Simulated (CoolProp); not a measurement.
The fluid at 293.15 K and 0.047 MPa (gas) is heated at constant pressure to 400.5 K. The same conditions are run with several fluids, on thermodynamics alone (safety and materials aside).

The numbers come from the reference Helmholtz-energy equation of state of each fluid (n-pentane: Thol 2019; R507A: Lemmon 2003; 1-butene: Lemmon 2005; n-butane: Bücker 2006; chlorine: Thol 2021) in CoolProp. Blends and air are pseudo-pure fits.

| fluid | heat (kJ/kg) | final density (kg/m³) |
|---|---|---|
| n-pentane | 203 | 1.03 |
| R507A | (withheld) | (withheld) |
| 1-butene | (withheld) | (withheld) |
| n-butane | (withheld) | (withheld) |
| chlorine | (withheld) | (withheld) |

Q: Fill in the missing entries.

A: 
- R507A, heat (kJ/kg): 102
- R507A, final density (kg/m³): 1.40
- 1-butene, heat (kJ/kg): 185
- 1-butene, final density (kg/m³): 0.796
- n-butane, heat (kJ/kg): 206
- n-butane, final density (kg/m³): 0.825
- chlorine, heat (kJ/kg): 52.8
- chlorine, final density (kg/m³): 1.00
